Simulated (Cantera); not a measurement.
An adiabatic, constant-volume homogeneous reactor starts with C₃H₈ : O₂ : N₂ = 1 : 6.67 : 25.1 (molar parts), equivalence ratio 0.75, at 1175 K and 10.0 bar. Integrator tolerance rtol = 1e-08.

Detailed kinetics in Cantera: GRI-Mech 3.0 (53 species, 325 reactions). GRI-Mech 3.0 was tuned for natural gas; its chemistry of propane as a main component is partial and can be far from experiment.

What does this change do: pressure from 10.0 bar to 12.0 bar?


```json
[
 {"quantity": "time of steepest temperature rise", "before": "2.42 ms", "after": "2.10 ms"},
 {"quantity": "temperature at 0.100 s", "before": "2841 K", "after": "2850 K"},
 {"quantity": "equilibrium temperature", "before": "2841 K", "after": "2850 K"},
 {"quantity": "x(C₃H₈) at 0.100 s", "before": "<1e-12 (gas-phase equilibrium <1e-12)", "after": "<1e-12 (gas-phase equilibrium <1e-12)"},
 {"quantity": "x(O₂) at 0.100 s", "before": "0.0440 (gas-phase equilibrium 0.0440)", "after": "0.0437 (gas-phase equilibrium 0.0437)"},
 {"quantity": "x(O) at 0.100 s", "before": "0.00267 (gas-phase equilibrium 0.00267)", "after": "0.00251 (gas-phase equilibrium 0.00251)"},
 {"quantity": "x(N₂O) at 0.100 s", "before": "4.64e-6 (gas-phase equilibrium 4.64e-6)", "after": "5.14e-6 (gas-phase equilibrium 5.14e-6)"},
 {"quantity": "x(H₂O₂) at 0.100 s", "before": "1.53e-6 (gas-phase equilibrium 1.53e-6)", "after": "1.71e-6 (gas-phase equilibrium 1.71e-6)"},
 {"quantity": "x(CH₂O) at 0.100 s", "before": "3.44e-10 (gas-phase equilibrium 3.44e-10)", "after": "3.75e-10 (gas-phase equilibrium 3.75e-10)"}
]
```
The pressure lies above the range GRI-Mech 3.0 was tuned for (to about 10 atm).
